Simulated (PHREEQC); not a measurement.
A solution holds 0.064 mol CuSO4 per kg of water, at 25 °C. Closed to the air; pH follows from the charge balance.

All values are PHREEQC results (ion-association model, wateq4f.dat), not measurements.

### Question
Give the saturation index SI = log(IAP/K) of Brochantite (Cu4(OH)6SO4), Cu(OH)2 (Cu(OH)2), Tenorite (CuO), Chalcanthite (CuSO4:5H2O), before anything precipitates. Which could form?

### Answer
Brochantite +2.68; Cu(OH)2 -1.36; Tenorite -0.34; Chalcanthite -1.20. Supersaturated: Brochantite. (pH 4.59.)

A positive SI says that a solid can form, not how fast.
